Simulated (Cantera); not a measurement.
Feed: 1 mol CHF3, 0.56 mol F2, equilibrated at 1.10 mbar.

Equilibrium computed with Cantera from the NASA thermochemical tables; the gas is ideal and each condensed phase is pure. Candidate condensed phases: C, C6H6, C7H8, C8H18; 110 gas species. Ions and electrons are included (thermal ionisation). Rates play no part. All values below are at 4750 K.

Base state: F 0.673, H 0.163, C 0.163, e- 0.000339, C+ 0.000330, HF 0.000113, CF 7.06e-5, C2 4.23e-5 (mole fractions); condensed: gas only.

Task: What changes in the equilibrium state with this change: pressure from 1.10 mbar to 4.40 Pa?

Result: 
```tsv
species	before	after
F	0.673	0.672
H	0.163	0.163
C	0.163	0.161
C+	0.000330	0.00166
e-	0.000339	0.00167
C2	4.23e-5	1.66e-6
CF	7.06e-5	2.79e-6
HF	0.000113	4.51e-6
```
